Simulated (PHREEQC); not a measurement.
**Sulfide liquor**

Make-up at 25 °C: 0.0029 mol/kgw NaHS, 0.00012 mol/kgw NaOH, 0.27 mol/kgw ZnCl2 and 0.0099 mol/kgw HBr. Closed to the air; pH follows from the charge balance.

Equilibrium calculation in PHREEQC: ion-association model, wateq4f.dat.

Task: Give the saturation index SI = log(IAP/K) of Halite (NaCl), Sphalerite (ZnS), ZnS(a) (ZnS), before anything precipitates. Which could form?

Result: Halite -4.81; Sphalerite +4.21; ZnS(a) +1.65. Supersaturated: Sphalerite, ZnS(a). (pH 2.15.)
